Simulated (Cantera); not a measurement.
Cantera run:

```python
import numpy as np
import cantera as ct

gas_names = [...]  # 95 gases of nasa_gas.yaml made of C, F, H
cond_names = """
    C(gr) C6H6(L) C7H8(L) C8H18(L),n-octa
""".split()


# ... load() reads the species with a 1 bar reference pressure and builds the phases ...
atoms = {
    'c-C4F8': {'C': 4, 'F': 8},
    'H2': {'H': 2},
}
top_T = {'C(gr)': 4500}  # K; cautious upper limits of use, not melting points


# ... equilibrate(T, P, feed) seeds the gas with the atoms and calls Mixture.equilibrate('TP', solver="vcs", rtol=1e-11, max_steps=5000) ...
results = []
feed = {'c-C4F8': 1, 'H2': 0.098}  # mol
T = 2198.15  # K
P = 26000  # Pa
mix = equilibrate(T, P, feed)
results.append((T, P, feed, dict(zip(mix.species_names, mix.species_moles))))
x = sorted(zip(gas.X, gas.species_names), reverse=True)
print(f"T = {T:g} K  P = {P:g} Pa  gas = {mix.phase_moles(0):.4g} mol")
print("   x: " + "  ".join(f"{s} {v:.3e}" for v, s in x if v > 1e-06))
print("   condensed (mol): " + ("  ".join(f"{mix.phase(i).name} {mix.phase_moles(i):.4g}"
      for i in range(1, mix.n_phases) if mix.phase_moles(i) > 1e-12) or "none"))
```

Output:

```
T = 2198.15 K  P = 26000 Pa  gas = 2.281 mol
   x: CF4 7.993e-01  CF2 8.660e-02  HF 8.593e-02  F 1.637e-02  CF3 1.160e-02  CF 1.842e-04  C2F4 2.138e-05  CHF3 5.318e-06  C2F2 2.196e-06
   condensed (mol): C(gr) 1.953
```

Cantera equilibrium calculation (NASA polynomials, part measured and part estimated; ideal gas, pure solids and liquids). The feed counts by its element totals alone. The tables' values for C2F4 are old estimates; treat these amounts as uncertain. Gases not in the tables: C2F6 and larger saturated fluorocarbons.
